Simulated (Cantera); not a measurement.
A perfectly stirred reactor is fed with 8.26 % C₂H₆, 19.3 % O₂, 72.5 % N₂, at 2.66 atm; it is adiabatic with a 450 K inlet, and is followed from long to short residence time, starting on the burning branch (τ in s: 0.052, 0.024, 0.011, 0.0051, 0.0023, 0.0011, 0.0005, 0.00023, 0.00011, 4.9e-05).

Computed with Cantera and GRI-Mech 3.0 (53 species, 325 reactions).

Predict: blow-out, bracketed by the residence times tried; x(C₂H₆) at τ = 52.0 ms; x(O₂) at τ = 52.0 ms; x(HCO) at τ = 52.0 ms; x(CH₃) at τ = 52.0 ms; x(OH) at τ = 52.0 ms; x(C₂H₆) at τ = 1.10 ms; x(O₂) at τ = 1.10 ms; x(HCO) at τ = 1.10 ms; x(CH₃) at τ = 1.10 ms; x(OH) at τ = 1.10 ms.


| Item | Result |
|---|---|
| blow-out, bracketed by the residence times tried | burning at 0.230 ms, out at 0.110 ms |
| x(C₂H₆) at τ = 52.0 ms | 1.23e-6 |
| x(O₂) at τ = 52.0 ms | 0.000123 |
| x(HCO) at τ = 52.0 ms | 9.28e-8 |
| x(CH₃) at τ = 52.0 ms | 7.99e-5 |
| x(OH) at τ = 52.0 ms | 0.000161 |
| x(C₂H₆) at τ = 1.10 ms | 4.29e-5 |
| x(O₂) at τ = 1.10 ms | 0.00227 |
| x(HCO) at τ = 1.10 ms | 1.44e-6 |
| x(CH₃) at τ = 1.10 ms | 0.000633 |
| x(OH) at τ = 1.10 ms | 0.000438 |
